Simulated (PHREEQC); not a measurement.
PHREEQC input (ion-association model, phreeqc.dat):

```
SOLUTION 1
  temp 60
  units mol/kgw
  pH 7 charge
  S(6) 0.0769
  Cl 9.6e-05
  Li 9.6e-05
  Mg 0.075
END
```

Output (species under 1e-12 mol/kgw left out):

```
Initial solution 1.

-----------------------------Solution composition------------------------------

	Elements           Molality       Moles

	Cl                9.600e-05   9.600e-05
	Li                9.600e-05   9.600e-05
	Mg                7.500e-02   7.500e-02
	S(6)              7.690e-02   7.690e-02

----------------------------Description of solution----------------------------

                                       pH  =   3.017      Charge balance
                                       pe  =   4.000
    Specific Conductance (µS/cm,  60°C)  = 10077
                        Density (g/cm³)  =   0.99197
                               Volume (L)  =   1.01739
                        Activity of water  =   0.998
                 Ionic strength (mol/kgw)  =   1.105e-01
                       Mass of water (kg)  =   1.000e+00
                 Total alkalinity (eq/kg)  =  -3.800e-03
                       Temperature (°C)  =  60.00
                  Electrical balance (eq)  =  -9.441e-10
 Percent error, 100*(Cat-|An|)/(Cat+|An|)  =  -0.00
                               Iterations  =  13
                                  Total H  = 1.110162e+02
                                  Total O  = 5.581382e+01

----------------------------Distribution of species----------------------------

                                               Log       Log       Log    mole V
   Species          Molality    Activity  Molality  Activity     Gamma  cm³/mol

   H+              1.185e-03   9.616e-04    -2.926    -3.017    -0.091      0.00
   OH-             1.354e-10   1.002e-10    -9.868    -9.999    -0.131     -3.44
   H2O             5.551e+01   9.982e-01     1.744    -0.001     0.000     18.32
Cl            9.600e-05
   Cl-             9.600e-05   7.159e-05    -4.018    -4.145    -0.127     18.44
Li            9.600e-05
   Li+             9.229e-05   7.183e-05    -4.035    -4.144    -0.109     -1.82
   LiSO4-          3.712e-06   2.838e-06    -5.430    -5.547    -0.117     (0)
Mg            7.500e-02
   MgSO4           4.751e-02   4.874e-02    -1.323    -1.312     0.011      6.72
   Mg+2            2.749e-02   1.025e-02    -1.561    -1.989    -0.428    -22.22
   MgOH+           8.332e-10   6.538e-10    -9.079    -9.185    -0.105     (0)
S(6)          7.690e-02
   MgSO4           4.751e-02   4.874e-02    -1.323    -1.312     0.011      6.72
   SO4-2           2.677e-02   9.051e-03    -1.572    -2.043    -0.471     17.58
   HSO4-           2.615e-03   1.992e-03    -2.583    -2.701    -0.118     41.76
   LiSO4-          3.712e-06   2.838e-06    -5.430    -5.547    -0.117     (0)

------------------------------Saturation indices-------------------------------

  Phase               SI** log IAP   log K(333 K,   1 atm)

  H2(g)           -14.18    -17.32   -3.14  H2
  H2O(g)           -0.71     -0.00    0.71  H2O
  O2(g)           -44.57    -47.63   -3.06  O2

**For a gas, SI = log10(fugacity). Fugacity = pressure * phi / 1 atm.
  For ideal gases, phi = 1.
```

Precipitation was switched off in this run. At this temperature some constants are extrapolated from 25 °C, and those without enthalpy data are left unchanged. Rows of some solids may be left out of the saturation table. The pe isn't typed and stays at its default of 4, so the indices of metals, sulfur and redox gases mean little. Solids whose constants lack an enthalpy keep their 25 °C log K in the table.
